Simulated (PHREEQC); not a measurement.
Predominance of Fe at 40 °C: total Fe 1e-05 mol/kgw, in an inert sodium salt; pH is set by adding NaOH or an inert acid, and the ionic strength runs from 0.010 to 0.46 mol/kgw over the map. No CO2 enters from the air. The second axis is log10 of total F in mol/kgw; Fe is present as Fe(3), under 0.21 atm of O2. Solids allowed: Goethite. Others were left out.  Each point names the form that holds most of the Fe.

Computed with PHREEQC (ion-association model, wateq4f.dat).

```
log total F | pH from 1 to 13 in steps of 0.75
  -2.6 | 34411111111111111
  -3.1 | 33111111111111111
  -3.6 | 33111111111111111
  -4.1 | 21111111111111111
  -4.6 | 21111111111111111
  -5.1 | 21111111111111111
  -5.6 | 21111111111111111
  -6.1 | 21111111111111111
  -6.6 | 21111111111111111
  -7.1 | 21111111111111111
  -7.6 | 21111111111111111
  -8.1 | 21111111111111111
  -8.6 | 21111111111111111
```

Key: 1 = Goethite (solid), 2 = Fe+3, 3 = FeF+2, 4 = FeF2+.

Phases and species missing from the database can't appear, and slow reactions may keep a real system off this map. Constants without temperature data keep their 25 °C values here. Fluoro complexes past AlF4- and FeF3 are missing from the database.
